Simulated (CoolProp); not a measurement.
A single-stage vapour-compression cycle with the fluid: evaporating at 257.15 K (dew point), condensing at 290.15 K (bubble point), superheat 5 K, subcooling 8 K, compressor efficiency 0.7, no pressure losses. The same conditions are run with several fluids, on thermodynamics alone (safety and materials aside).

Computed with CoolProp (reference Helmholtz-energy equation of state of each fluid (R1123: Akasaka 2020; hydrogen sulfide: Lemmon 2006; isopentane: Lemmon 2006; dimethyl ether: Wu 2011; R21: Platzer 1990; n-perfluoropentane: Gao 2022)). The equations of Platzer and Polt are older, rougher fits.

Rank R1123, hydrogen sulfide, isopentane, dimethyl ether, R21, n-perfluoropentane by cooling COP, highest first.

isopentane (5.14), R21 (5.10), dimethyl ether (5.06), n-perfluoropentane (4.91), hydrogen sulfide (4.81), R1123 (4.73)

```tsv
fluid	pressure ratio	discharge temperature (K)	refrigerating effect (kJ/kg)	volumetric capacity (kJ/m³)
R1123	2.63	313.4	156	4420
hydrogen sulfide	2.64	358.3	442	4680
isopentane	4.17	304.1	329	181
dimethyl ether	3.18	322.5	404	1310
R21	3.97	339.8	230	382
n-perfluoropentane	4.73	290.2	81.8	146
```

The compression ends wet for: n-perfluoropentane.
